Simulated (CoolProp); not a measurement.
A single-stage vapour-compression cycle with the fluid: evaporating at 206.15 K (dew point), condensing at 265.15 K (bubble point), superheat 5 K, subcooling 0 K, compressor efficiency 0.9, no pressure losses. The same conditions are run with several fluids, on thermodynamics alone (safety and materials aside).

Computed with CoolProp (reference Helmholtz-energy equation of state of each fluid (R1123: Akasaka 2020; CH3F (R41): Lemmon 2006; ammonia: Gao 2020; R125: Lemmon 2005; CH2F2 (R32): Tillner-Roth 1997; carbonyl sulfide: Lemmon 2006)).

```tsv
fluid	cooling COP	pressure ratio	discharge temperature (K)	refrigerating effect (kJ/kg)	volumetric capacity (kJ/m³)
R1123	?	11.4	306.7	154	551
CH3F (R41)	2.26	8.95	360.7	346	1290
ammonia	2.28	23.3	457.9	1210	160
R125	2.31	14.3	286.7	110	277
CH2F2 (R32)	2.36	14.4	?	?	402
carbonyl sulfide	?	11.8	368.0	252	?
```

Task: Fill in the missing entries.

Result: 
- R1123, cooling COP: 2.34
- CH2F2 (R32), discharge temperature (K): 374.0
- CH2F2 (R32), refrigerating effect (kJ/kg): 306
- carbonyl sulfide, cooling COP: 2.44
- carbonyl sulfide, volumetric capacity (kJ/m³): 378
